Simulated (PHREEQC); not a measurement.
## Acid mine or pickling water: an equilibrium model

A made-up water analysis in mg/kgw, 20 °C, pH 2.9, pe 11.2:

```csv
constituent,mg/kgw
Na,367
K,431
Ca,121
Mg,80
Cl,298
S(6) as SO4,1510
Li,0.0845
Al,14.2
```

Valence states are taken as typed.

The numbers come from PHREEQC with the ion-association model, wateq4f.dat.

**Question.** Give the saturation index SI = log(IAP/K) of Boehmite (AlOOH), Mirabilite (Na2SO4:10H2O), Epsomite (MgSO4:7H2O), Gypsum (CaSO4:2H2O), Halite (NaCl), before anything precipitates. Which could form?

**Answer.** Boehmite -4.94; Mirabilite -4.71; Epsomite -3.08; Gypsum -0.71; Halite -5.63. All of them are undersaturated. (pH 2.90.)

A positive SI says that a solid can form, not how fast.
